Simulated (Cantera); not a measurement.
## Thermodynamics of carbon deposition, reforming and gasification, feed C₂H₂ + O₂ + N₂

Input: 1 mol C₂H₂, 0.083 mol O₂, 27 mol N₂, equilibrated at 1.10 mbar.

Cantera equilibrium calculation (NASA polynomials, part measured and part estimated; ideal gas, pure solids and liquids). Candidate condensed phases: C, C₆H₆, C₇H₈, C₈H₁₈, H₂O; 136 gas species. Kinetics and transport are ignored.

| T (K) | x N₂ | x H | x H₂ | x CO | x HCN | x CN | x C₃ | x HNC | n C(graphite) |
|---|---|---|---|---|---|---|---|---|---|
| 1698 | 0.958 | 0.000813 | 0.0347 | 0.00589 | 0.000661 | 1.59e-7 | 3.81e-12 | 1.97e-5 | 1.81 |
| 1773 | 0.957 | 0.00159 | 0.0342 | 0.00589 | 0.000972 | 5.86e-7 | 4.50e-11 | 3.47e-5 | 1.81 |
| 1848 | 0.956 | 0.00292 | 0.0333 | 0.00589 | 0.00138 | 1.94e-6 | 4.34e-10 | 5.80e-5 | 1.79 |
| 1923 | 0.955 | 0.00507 | 0.0319 | 0.00588 | 0.00188 | 5.85e-6 | 3.50e-9 | 9.22e-5 | 1.78 |
| 1998 | 0.953 | 0.00836 | 0.0299 | 0.00587 | 0.00247 | 1.62e-5 | 2.40e-8 | 0.000140 | 1.76 |
| 2073 | 0.951 | 0.0130 | 0.0271 | 0.00586 | 0.00312 | 4.16e-5 | 1.43e-7 | 0.000201 | 1.74 |
| 2148 | 0.947 | 0.0192 | 0.0235 | 0.00584 | 0.00378 | 1.00e-4 | 7.46e-7 | 0.000276 | 1.71 |
| 2223 | 0.943 | 0.0268 | 0.0192 | 0.00581 | 0.00437 | 0.000226 | 3.48e-6 | 0.000357 | 1.69 |
| 2298 | 0.939 | 0.0350 | 0.0147 | 0.00579 | 0.00480 | 0.000484 | 1.47e-5 | 0.000436 | 1.66 |
| 2373 | 0.934 | 0.0430 | 0.0104 | 0.00576 | 0.00500 | 0.000988 | 5.61e-5 | 0.000502 | 1.63 |
| 2448 | 0.930 | 0.0498 | 0.00687 | 0.00574 | 0.00496 | 0.00193 | 0.000198 | 0.000546 | 1.59 |
| 2523 | 0.925 | 0.0549 | 0.00429 | 0.00572 | 0.00472 | 0.00361 | 0.000644 | 0.000567 | 1.50 |
x: gas mole fraction; n: condensed amount in mol.

From 1698 K to 2523 K the condensed part is C(graphite). The main C-bearing gas is CO throughout. The share of C in condensed phases is highest at 1698 K (90.7 %) and lowest at 2523 K (74.9 %).
